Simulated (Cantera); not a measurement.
Source: NASA polynomial tables (part measured, part estimated), evaluated in Cantera. Values are per mole of reaction as written; species without (g) are pure solids or liquids, kept so even where they would boil at 1 bar.

3 B + 2 N2O(g) = 3 BN + NO2(g), with ΔH° = -881.8 kJ and ΔS° = -173.1 J/K at 300 K.

Problem. How far is the shortcut ΔG° ≈ ΔH°(300 K) − T·ΔS°(300 K) from the full temperature-dependent value at 1425, 1500, 1575, 1650, 1725, 1800, 1875, 1950, 2025, 2100, 2175 K?

Solution. 
| T (K) | shortcut (kJ) | full (kJ) | difference (kJ) | difference in log10 K |
|---|---|---|---|---|
| 1425 | -635.2 | -625.6 | -9.6 | 0.35 |
| 1500 | -622.2 | -611.9 | -10.3 | 0.36 |
| 1575 | -609.2 | -598.2 | -11.1 | 0.37 |
| 1650 | -596.2 | -584.4 | -11.8 | 0.37 |
| 1725 | -583.2 | -570.7 | -12.5 | 0.38 |
| 1800 | -570.3 | -557.0 | -13.2 | 0.38 |
| 1875 | -557.3 | -543.3 | -14.0 | 0.39 |
| 1950 | -544.3 | -529.6 | -14.7 | 0.39 |
| 2025 | -531.3 | -515.9 | -15.5 | 0.40 |
| 2100 | -518.4 | -502.1 | -16.2 | 0.40 |
| 2175 | -505.4 | -488.4 | -17.0 | 0.41 |
The shortcut ignores the heat-capacity change of the reaction.
